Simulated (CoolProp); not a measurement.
R1234yf at 293.15 K and 2.65 MPa flows at 7.7 m/s in a round tube of 4.6 mm bore and 15 µm roughness, fully developed (64/Re and Nu = 3.66 if laminar; Colebrook and Gnielinski if turbulent). Each further row changes one setting.

Model: reference Helmholtz-energy equation of state, Lemmon 2022, in CoolProp.

```json
[
 {"case": "as stated", "Reynolds number": "[?]", "Darcy friction factor": "[?]", "pressure drop (Pa/m)": "[?]", "heat-transfer coefficient (W/(m² K))": "20900", "mass flow (kg/h)": "[?]"},
 {"case": "velocity 15.4 m/s", "Reynolds number": "489000", "Darcy friction factor": "0.0271", "pressure drop (Pa/m)": "[?]", "heat-transfer coefficient (W/(m² K))": "41500", "mass flow (kg/h)": "1030"},
 {"case": "diameter 9.2 mm", "Reynolds number": "489000", "Darcy friction factor": "[?]", "pressure drop (Pa/m)": "[?]", "heat-transfer coefficient (W/(m² K))": "[?]", "mass flow (kg/h)": "2070"}
]
```

Problem. Some entries are withheld; supply them.

Solution. 
- as stated, Reynolds number: 245000
- as stated, Darcy friction factor: 0.0273
- as stated, pressure drop (Pa/m): 198000
- as stated, mass flow (kg/h): 517
- velocity 15.4 m/s, pressure drop (Pa/m): 783000
- diameter 9.2 mm, Darcy friction factor: 0.0226
- diameter 9.2 mm, pressure drop (Pa/m): 81900
- diameter 9.2 mm, heat-transfer coefficient (W/(m² K)): 18100

Viscosity comes from a separate model (Bell 2016), an estimate that may be off by 10 % or more. Thermal conductivity comes from a separate model (Perkins 2011).
